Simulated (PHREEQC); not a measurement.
Synthetic water in mg/L, 25 °C, pH 6.47, pe 12.2: Na 85.2; K 298; Ca 151; Mg 64.8; Cl 188; S(6) as SO4 28.4; Alkalinity as HCO3 1090; Zn 0.729; Br 7.54; Ba 2.75; O(0) (dissolved oxygen) 8.32; B 1.25.

Valence states are taken as typed.

Computed with PHREEQC (ion-association model, phreeqc.dat).

Task: The ionic strength comes out as 0.0292 mol/kgw. What activity coefficients do CaHCO3+, KSO4-, NaSO4-, Ca+2, Zn+2 get?

Result: CaHCO3+ 0.86, KSO4- 0.86, NaSO4- 0.86, Ca+2 0.54, Zn+2 0.53.

This is a speciation only: nothing precipitates in the calculation. The solution is supersaturated, for example in Barite, so a real one may precipitate; this is no full list. The database's zinc carbonate complexes are estimates, stronger than later reviews accept.
